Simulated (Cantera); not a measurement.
A Cantera script and what it prints.

```python
import numpy as np
import cantera as ct

gas_names = """
    C CF CF2 CF3 CF4 CH CHF3 CH2 CH2F2 CH3 CH3F CH4 C2 C2F2 C2F4 C2H C2HF C2H2,acetylene C2H2,vinylidene
    C2H3,vinyl C2H4 C2H5 C2H6 C3 C3H3,propargyl C3H4,allene C3H4,propyne C3H4,cyclo- C3H5,allyl
    C3H6,propylene C3H6,cyclo- C3H7,n-propyl C3H7,i-propyl C3H8 C4 C4H2 C4H4,1,3-cyclo- C4H6,butadiene
    C4H6,2-butyne C4H6,cyclo- C4H8,1-butene C4H8,cis2-buten C4H8,tr2-butene C4H8,isobutene C4H8,cyclo-
    C4H9,n-butyl C4H9,i-butyl C4H9,s-butyl C4H9,t-butyl C4H10,isobutane C4H10,n-butane C5 C5H6,1,3cyclo-
    C5H8,cyclo- C5H10,1-pentene C5H10,cyclo- C5H11,pentyl C5H11,t-pentyl C5H12,n-pentane C5H12,i-pentane
    CH3C(CH3)2CH3 C6H2 C6H5,phenyl C6H6 C6H10,cyclo- C6H12,1-hexene C6H12,cyclo- C6H13,n-hexyl
    C7H7,benzyl C7H8 C7H14,1-heptene C7H15,n-heptyl C7H16,n-heptane C8H8,styrene C8H10,ethylbenz
    C8H16,1-octene C8H17,n-octyl C8H18,isooctane C8H18,n-octane C9H19,n-nonyl C10H8,naphthale
    C10H21,n-decyl C12H9,o-bipheny C12H10,bipheny F F2 H HF H2 H2F2 H3F3 H4F4 H5F5 H6F6 H7F7 Si SiC SiC2
    SiC4H12 SiF SiF2 SiF3 SiF4 SiH SiHF3 SiH2 SiH2F2 SiH3 SiH3F SiH4 Si2 Si2C Si3
""".split()
cond_names = """
    C(gr) C6H6(L) C7H8(L) C8H18(L),n-octa Si(cr) Si(L) SiC(b)
""".split()


def load(file, names, dense=False):
    # The tables refer to 1 bar. Condensed volumes are neglected.
    table = {s.name: s for s in ct.Species.list_from_file(file)}
    out = []
    for n in names:
        d = dict(table[n].input_data)
        d["thermo"] = dict(d["thermo"], **{"reference-pressure": 1e5})
        if dense:
            d["equation-of-state"] = {"model": "constant-volume", "density": "1e6 g/cm^3"}
        out.append(ct.Species.from_dict(d))
    return out


gas = ct.Solution(thermo="ideal-gas", species=load("nasa_gas.yaml", gas_names))
cond = {s.name: ct.Solution(thermo="fixed-stoichiometry", species=[s], name=s.name)
        for s in load("nasa_condensed.yaml", cond_names, dense=True)}
atoms = {
    'CH2F2': {'C': 1, 'H': 2, 'F': 2},
    'Si': {'Si': 1},
    'H2': {'H': 2},
}
top_T = {'C(gr)': 4500, 'SiC(b)': 3050}  # K; cautious upper limits of use, not melting points


def equilibrate(T, P, feed):
    n = {}
    for name, mol in feed.items():
        for a, k in atoms[name].items():
            n[a] = n.get(a, 0.0) + k * mol
    gas.TPX = T, P, n
    mass = sum(n.values()) * gas.mean_molecular_weight
    gas.equilibrate("TP")
    valid = [c for c in cond.values() if c.min_temp <= T <= top_T.get(c.name, c.max_temp)]
    mix = ct.Mixture([(gas, mass / gas.mean_molecular_weight)] + [(c, 0.0) for c in valid])
    mix.T, mix.P = T, P
    mix.equilibrate("TP", solver="vcs", rtol=1e-11, max_steps=5000)
    return mix


results = []
P = 29000  # Pa
for T in [2400, 2450, 2500, 2550, 2600, 2650, 2700, 2750, 2800, 2850, 2900, 2950, 3000]:
    for m in [1.6, 2.3, 3.2, 4.4, 6.1, 8.5, 12, 16]:
        feed = {'CH2F2': 1, 'Si': 0.025, 'H2': m}  # mol
        mix = equilibrate(T, P, feed)
        results.append((T, P, feed, dict(zip(mix.species_names, mix.species_moles))))

for T, P, feed, n in results:
    print(f"{T:7g} {feed['H2']:10.4g}  " + (" + ".join(c for c in cond_names if n.get(c, 0) > 1e-12) or "gas only"))
```

It prints:

```
   2400        1.6  C(gr)
   2400        2.3  C(gr)
   2400        3.2  C(gr)
   2400        4.4  C(gr)
   2400        6.1  C(gr)
   2400        8.5  C(gr)
   2400         12  C(gr)
   2400         16  C(gr)
   2450        1.6  C(gr)
   2450        2.3  C(gr)
   2450        3.2  C(gr)
   2450        4.4  C(gr)
   2450        6.1  C(gr)
   2450        8.5  C(gr)
   2450         12  C(gr)
   2450         16  C(gr)
   2500        1.6  C(gr)
   2500        2.3  C(gr)
   2500        3.2  C(gr)
   2500        4.4  C(gr)
   2500        6.1  C(gr)
   2500        8.5  C(gr)
   2500         12  C(gr)
   2500         16  C(gr)
   2550        1.6  C(gr)
   2550        2.3  C(gr)
   2550        3.2  C(gr)
   2550        4.4  C(gr)
   2550        6.1  C(gr)
   2550        8.5  C(gr)
   2550         12  C(gr)
   2550         16  C(gr)
   2600        1.6  C(gr)
   2600        2.3  C(gr)
   2600        3.2  C(gr)
   2600        4.4  C(gr)
   2600        6.1  C(gr)
   2600        8.5  C(gr)
   2600         12  C(gr)
   2600         16  C(gr)
   2650        1.6  C(gr)
   2650        2.3  C(gr)
   2650        3.2  C(gr)
   2650        4.4  C(gr)
   2650        6.1  C(gr)
   2650        8.5  C(gr)
   2650         12  C(gr)
   2650         16  C(gr)
   2700        1.6  C(gr)
   2700        2.3  C(gr)
   2700        3.2  C(gr)
   2700        4.4  C(gr)
   2700        6.1  C(gr)
   2700        8.5  C(gr)
   2700         12  C(gr)
   2700         16  C(gr)
   2750        1.6  C(gr)
   2750        2.3  C(gr)
   2750        3.2  C(gr)
   2750        4.4  C(gr)
   2750        6.1  C(gr)
   2750        8.5  C(gr)
   2750         12  C(gr)
   2750         16  C(gr)
   2800        1.6  C(gr)
   2800        2.3  C(gr)
   2800        3.2  C(gr)
   2800        4.4  C(gr)
   2800        6.1  C(gr)
   2800        8.5  C(gr)
   2800         12  C(gr)
   2800         16  gas only
   2850        1.6  C(gr)
   2850        2.3  C(gr)
   2850        3.2  C(gr)
   2850        4.4  C(gr)
   2850        6.1  C(gr)
   2850        8.5  C(gr)
   2850         12  C(gr)
   2850         16  gas only
   2900        1.6  C(gr)
   2900        2.3  C(gr)
   2900        3.2  C(gr)
   2900        4.4  C(gr)
   2900        6.1  C(gr)
   2900        8.5  C(gr)
   2900         12  gas only
   2900         16  gas only
   2950        1.6  C(gr)
   2950        2.3  C(gr)
   2950        3.2  C(gr)
   2950        4.4  C(gr)
   2950        6.1  C(gr)
   2950        8.5  C(gr)
   2950         12  gas only
   2950         16  gas only
   3000        1.6  C(gr)
   3000        2.3  C(gr)
   3000        3.2  C(gr)
   3000        4.4  C(gr)
   3000        6.1  C(gr)
   3000        8.5  gas only
   3000         12  gas only
   3000         16  gas only
```

Equilibrium computed with Cantera from the NASA thermochemical tables; the gas is ideal and each condensed phase is pure. The tables' values for SiF2, SiF3 are old estimates.
